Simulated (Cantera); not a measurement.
Mixture: C2H4 : O2 : N2 = 1 : 2.31 : 8.68 (molar parts), equivalence ratio 1.3, at 15.0 bar, adiabatic and at constant pressure. Ignition delay is the time to a rise of 400 K.

Cantera simulation using GRI-Mech 3.0 (53 species, 325 reactions); the numbers are that mechanism's predictions, not measurements. GRI-Mech 3.0 was tuned for natural gas; its chemistry of ethylene as a main component is partial and can be far from experiment. The pressure lies above the range GRI-Mech 3.0 was tuned for (to about 10 atm).

### Question
What does this change do: 0.063 parts H2 added?

### Answer
| quantity | before | after |
|---|---|---|
| delay at 1225 K | 0.560 ms | 0.205 ms |
| delay at 1275 K | 0.181 ms | 84.5 µs |
| delay at 1325 K | 64.3 µs | 35.2 µs |
| delay at 1375 K | 25.1 µs | 15.7 µs |
| delay at 1425 K | 11.0 µs | 7.83 µs |
| delay at 1475 K | 5.81 µs | 4.56 µs |
| delay at 1525 K | 3.63 µs | 3.04 µs |
| apparent activation energy between 1425 and 1525 K | 200 kJ/mol | 170 kJ/mol |

### Question
What does this change do: pressure from 15.0 bar to 10.0 bar?

### Answer
| quantity | before | after |
|---|---|---|
| delay at 1225 K | 0.560 ms | 0.510 ms |
| delay at 1275 K | 0.181 ms | 0.161 ms |
| delay at 1325 K | 64.3 µs | 57.1 µs |
| delay at 1375 K | 25.1 µs | 22.7 µs |
| delay at 1425 K | 11.0 µs | 10.9 µs |
| delay at 1475 K | 5.81 µs | 6.48 µs |
| delay at 1525 K | 3.63 µs | 4.40 µs |
| apparent activation energy between 1425 and 1525 K | 200 kJ/mol | 160 kJ/mol |
